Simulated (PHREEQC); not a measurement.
Make-up at 25 °C: 0.00117 mol/kgw HF and 0.0089 mol/kgw H2SiF6. It is in equilibrium with CO2 at log p = -1 (atm). Otherwise closed; pH follows from the charge balance.

All values are PHREEQC results (ion-association model, phreeqc.dat), not measurements.

**Question.** Give the saturation index SI = log(IAP/K) of Chalcedony (SiO2), SiO2(a) (SiO2), Quartz (SiO2), before anything precipitates. Which could form?

**Answer.** Chalcedony +0.36; SiO2(a) -0.48; Quartz +0.79. Supersaturated: Chalcedony, Quartz. (pH 1.83.)

SiF6-2 is the database's only silicon fluoride.
